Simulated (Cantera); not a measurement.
A freely propagating, adiabatic, planar premixed flame of C2H4 : O2 : N2 = 1 : 2.14 : 9.64 (molar parts), unburnt at 550 K and 77000 Pa; unity-Lewis-number transport, grid criteria slope 0.08 and curve 0.16, no radiation.

Cantera simulation using GRI-Mech 3.0 (53 species, 325 reactions); the numbers are that mechanism's predictions, not measurements. GRI-Mech 3.0 was tuned for natural gas; its chemistry of ethylene as a main component is partial and can be far from experiment. Unity Lewis numbers drop preferential diffusion, which matters most where H2 and H carry the flame. Burning velocities carry a grid error of a few per cent, more on coarse grids.

x: mole fraction of selected species; z is measured from the peak of heat release.

| z (mm) | T (K) | u (m/s) | x C2H4 | x O2 | x H | x HCN | x C2H6 | x C2H |
|---|---|---|---|---|---|---|---|---|
| -1.14 | 550 | 1.24 | 0.0782 | 0.167 | <1e-8 | <1e-8 | 2.71e-8 | <1e-8 |
| -0.761 | 552 | 1.24 | 0.0782 | 0.167 | <1e-8 | 1.50e-8 | 4.32e-7 | <1e-8 |
| -0.571 | 557 | 1.25 | 0.0778 | 0.167 | <1e-8 | 6.40e-8 | 1.85e-6 | <1e-8 |
| -0.381 | 608 | 1.37 | 0.0748 | 0.162 | 3.18e-8 | 5.46e-7 | 1.58e-5 | <1e-8 |
| -0.190 | 1017 | 2.35 | 0.0495 | 0.118 | 9.96e-5 | 4.78e-6 | 0.000127 | <1e-8 |
| -0.0952 | 1426 | 3.38 | 0.0231 | 0.0732 | 0.00142 | 1.05e-5 | 0.000104 | … |
| 0 | 1760 | 4.26 | 0.00521 | 0.0359 | 0.00517 | 1.87e-5 | 1.50e-5 | … |
| 0.0952 | 1944 | 4.75 | 0.000481 | 0.0154 | 0.0105 | 2.30e-5 | 4.79e-7 | … |
| 0.190 | 2009 | 4.91 | 2.16e-5 | 0.00710 | 0.0147 | 1.82e-5 | <1e-8 | … |
| 0.381 | 2040 | 4.98 | 2.54e-8 | 0.00332 | 0.0173 | 6.95e-6 | <1e-8 | … |
| 0.761 | 2067 | 5.04 | <1e-8 | 0.00235 | 0.0165 | 1.07e-6 | <1e-8 | <1e-8 |
| 1.52 | 2102 | 5.11 | <1e-8 | 0.00175 | 0.0137 | 5.65e-8 | <1e-8 | <1e-8 |
| 3.05 | 2144 | 5.19 | <1e-8 | 0.00112 | 0.0103 | <1e-8 | <1e-8 | <1e-8 |

Some entries are withheld; supply them.


- -0.0952, x C2H: 6.38e-7
- 0, x C2H: 6.65e-6
- 0.0952, x C2H: 9.22e-6
- 0.190, x C2H: 2.95e-6
- 0.381, x C2H: 6.99e-8
